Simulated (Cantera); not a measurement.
Cantera run, input and output.

```python
import numpy as np
import cantera as ct

gas = ct.Solution("gri30.yaml")
gas.TPX = 1123, 670000, {'CO': 1, 'H2': 1.4, 'CH4': 0.031, 'O2': 1.31, 'N2': 4.94, 'H2O': 0.42}
reactor = ct.IdealGasReactor(gas, energy="on", clone=False)
net = ct.ReactorNet([reactor])
net.rtol, net.atol = 1e-08, 1e-16
show = ['CO', 'H2', 'CH4', 'O2', 'CH2O', 'CH3', 'H2O2']
times = np.geomspace(1e-06, 2, 15)

steps = ct.SolutionArray(gas, extra=["t"])
rows = []
print(f"{'t/s':>10s}{'T/K':>9s}{'P/Pa':>11s}" + "".join(f"{s:>11s}" for s in show))
for t in times:
    while net.time < t:
        t_next = net.step()
        steps.append(gas.state, t=t_next)
    rows.append([np.interp(t, steps.t, y) for y in (steps.T, steps.P, *steps(*show).X.T)])
    print(f"{t:10.3e}{rows[-1][0]:9.1f}{rows[-1][1]:11.4g}" + "".join(f"{x:11.3e}" for x in rows[-1][2:]))
rate = np.gradient(steps.T, steps.t)
print("integrator steps:", len(steps.t))
if steps.T.max() > steps.T[0] + 200:
    print(f"time of steepest temperature rise: {steps.t[rate.argmax()]:.4e} s")
gas.TPX = 1123, 670000, {'CO': 1, 'H2': 1.4, 'CH4': 0.031, 'O2': 1.31, 'N2': 4.94, 'H2O': 0.42}
gas.equilibrate("UV")
print(f"equilibrium (UV): T = {gas.T:.1f} K  " + "  ".join(f"{s} {gas[s].X[0]:.3e}" for s in show))
```

It prints:

```
       t/s      T/K       P/Pa         CO         H2        CH4         O2       CH2O        CH3       H2O2
 1.000e-06   1123.0    6.7e+05  1.099e-01  1.538e-01  3.406e-03  1.439e-01  2.573e-13  2.196e-10  7.973e-12
 2.819e-06   1123.0    6.7e+05  1.099e-01  1.538e-01  3.406e-03  1.439e-01  3.062e-12  8.028e-10  9.387e-11
 7.946e-06   1123.0    6.7e+05  1.099e-01  1.538e-01  3.406e-03  1.439e-01  2.556e-11  1.962e-09  9.575e-10
 2.240e-05   1123.0    6.7e+05  1.099e-01  1.538e-01  3.406e-03  1.439e-01  1.810e-10  4.520e-09  9.339e-09
 6.314e-05   1123.0    6.7e+05  1.099e-01  1.538e-01  3.406e-03  1.439e-01  2.353e-09  1.962e-08  1.164e-07
 1.780e-04   1124.6  6.709e+05  1.098e-01  1.537e-01  3.405e-03  1.438e-01  6.609e-07  3.656e-07  8.580e-06
 5.017e-04   2930.1  1.572e+06  3.864e-02  1.258e-02  6.027e-14  2.148e-02  3.088e-09  2.777e-13  1.864e-06
 1.414e-03   2924.8  1.569e+06  3.878e-02  1.268e-02  6.239e-14  2.043e-02  3.117e-09  2.821e-13  1.803e-06
 3.986e-03   2924.8  1.569e+06  3.878e-02  1.268e-02  6.239e-14  2.043e-02  3.117e-09  2.821e-13  1.803e-06
 1.124e-02   2924.8  1.569e+06  3.878e-02  1.268e-02  6.239e-14  2.043e-02  3.117e-09  2.821e-13  1.803e-06
 3.168e-02   2924.8  1.569e+06  3.878e-02  1.268e-02  6.239e-14  2.043e-02  3.117e-09  2.821e-13  1.803e-06
 8.929e-02   2924.8  1.569e+06  3.878e-02  1.268e-02  6.239e-14  2.043e-02  3.117e-09  2.821e-13  1.803e-06
 2.517e-01   2924.8  1.569e+06  3.878e-02  1.268e-02  6.239e-14  2.043e-02  3.117e-09  2.821e-13  1.803e-06
 7.095e-01   2924.8  1.569e+06  3.878e-02  1.268e-02  6.239e-14  2.043e-02  3.117e-09  2.821e-13  1.803e-06
 2.000e+00   2924.8  1.569e+06  3.878e-02  1.268e-02  6.239e-14  2.043e-02  3.117e-09  2.821e-13  1.803e-06
integrator steps: 1770
time of steepest temperature rise: 3.4921e-04 s
equilibrium (UV): T = 2924.8 K  CO 3.878e-02  H2 1.268e-02  CH4 7.861e-14  O2 2.043e-02  CH2O 3.117e-09  CH3 3.554e-13  H2O2 1.803e-06
```

Model: GRI-Mech 3.0 (53 species, 325 reactions), integrated in Cantera.
